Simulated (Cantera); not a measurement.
Input: 1 mol Si(CH3)4, 0.15 mol C2H2, 1300 mol H2, 1.8 mol CH4.

These are equilibrium values from Cantera (NASA tables, ideal gas, pure condensed phases), not measurements of a reactor. Candidate condensed phases: C, C6H6, C7H8, C8H18, Si, SiC; 87 gas species. The numbers say what is thermodynamically allowed, not how fast it happens.

Stable condensed phases, one row left out:

```
T in °C \ P in Pa
            100    320   1000   3200  10000  32000 100000
   2027       A      A      A      A      A      A      B
   1927       A      A      A      A      B      B      B
   1877       C      C      C      C      D      D      B
   1827       C      C      C      D      D      D      D
   1777       C      C      D      D      D      D      D
   1727       C      C      D      D      D      D      D
   1677       C      D      D      D      D      D      D
   1627       D      D      D      D      D      D      D
   1577       D      D      D      D      D      D      D
   1527       D      D      D      D      D      D      D
   1477       D      D      D      D      D      D      D
```

A: gas only; B: SiC; C: C; D: C + SiC.

Task: Give the row for 1977 °C.

Result: 100: gas only; 320: gas only; 1000: gas only; 3200: gas only; 10000: gas only; 32000: SiC; 100000: SiC.
